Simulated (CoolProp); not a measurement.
A single-stage vapour-compression cycle with the fluid: evaporating at 255.15 K (dew point), condensing at 315.15 K (bubble point), superheat 5 K, subcooling 0 K, compressor efficiency 0.8, no pressure losses. The same conditions are run with several fluids, on thermodynamics alone (safety and materials aside).

Values from CoolProp's reference Helmholtz-energy equation of state of each fluid (R245fa: Akasaka 2015; n-perfluoropentane: Gao 2022; R1234yf: Lemmon 2022; R21: Platzer 1990; 1-butene: Lemmon 2005; propane: Lemmon 2009). The equations of Platzer and Polt are older, rougher fits.

```json
[
 {"fluid": "R245fa", "cooling COP": "2.61", "pressure ratio": "12.2", "discharge temperature (K)": "___", "refrigerating effect (kJ/kg)": "___", "volumetric capacity (kJ/m³)": "193"},
 {"fluid": "n-perfluoropentane", "cooling COP": "1.96", "pressure ratio": "13.2", "discharge temperature (K)": "315.2", "refrigerating effect (kJ/kg)": "45.7", "volumetric capacity (kJ/m³)": "73.4"},
 {"fluid": "R1234yf", "cooling COP": "2.28", "pressure ratio": "6.56", "discharge temperature (K)": "___", "refrigerating effect (kJ/kg)": "97.8", "volumetric capacity (kJ/m³)": "895"},
 {"fluid": "R21", "cooling COP": "2.79", "pressure ratio": "9.99", "discharge temperature (K)": "378.5", "refrigerating effect (kJ/kg)": "194", "volumetric capacity (kJ/m³)": "294"},
 {"fluid": "1-butene", "cooling COP": "2.65", "pressure ratio": "___", "discharge temperature (K)": "336.1", "refrigerating effect (kJ/kg)": "___", "volumetric capacity (kJ/m³)": "460"},
 {"fluid": "propane", "cooling COP": "2.43", "pressure ratio": "5.46", "discharge temperature (K)": "___", "refrigerating effect (kJ/kg)": "249", "volumetric capacity (kJ/m³)": "1430"}
]
```

### Question
Fill in the missing entries.

### Answer

- R245fa, discharge temperature (K): 328.6
- R245fa, refrigerating effect (kJ/kg): 140
- R1234yf, discharge temperature (K): 324.0
- 1-butene, pressure ratio: 7.70
- 1-butene, refrigerating effect (kJ/kg): 275
- propane, discharge temperature (K): 337.3

The compression ends wet for: n-perfluoropentane.
